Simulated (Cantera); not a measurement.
Charge: 1 mol SiC, 0.032 mol CO2, 10 mol N2, at 5.60e-6 bar.

These are equilibrium values from Cantera (NASA tables, ideal gas, pure condensed phases), not measurements of a reactor. Candidate condensed phases: C, Si, SiC, SiO2, Si2N2O, Si3N4; 34 gas species. Equilibrium is a limit: real reactors are often held back by kinetics, nucleation or transport. All values below are at 1350 K.

Base state: N2 0.994, CO 0.00477, SiO 0.00159 (mole fractions); condensed: SiC(s).

Task: What changes in the equilibrium state with this change: CO2 from 0.032 to 0.073 mol?

Result: 
```
species       before    after
-----------  -------  -------
N2             0.994    0.986
CO           0.00477   0.0108
SiO          0.00159  0.00360
SiC(s), mol    0.984    0.963
```
